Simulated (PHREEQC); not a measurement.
Model water analysis in mg/kgw, 40 °C, pH 2.1, pe 11.5: Na 61.4; K 0.024; Ca 62; Mg 21.5; Cl 12.8; S(6) as SO4 1110; Ba 0.28.

Valence states are taken as typed.

The numbers come from PHREEQC with the ion-association model, wateq4f.dat.

Task: The ionic strength comes out as 0.0240 mol/kgw. What activity coefficients do Mg+2, Ba+2, Ca+2, Na+, H+ get?

Result: Mg+2 0.56, Ba+2 0.55, Ca+2 0.56, Na+ 0.86, H+ 0.88.

This is a speciation only: nothing precipitates in the calculation. The solution is supersaturated, for example in Barite, so a real one may precipitate; this is no full list. At this temperature some constants are extrapolated from 25 °C, and those without enthalpy data are left unchanged.
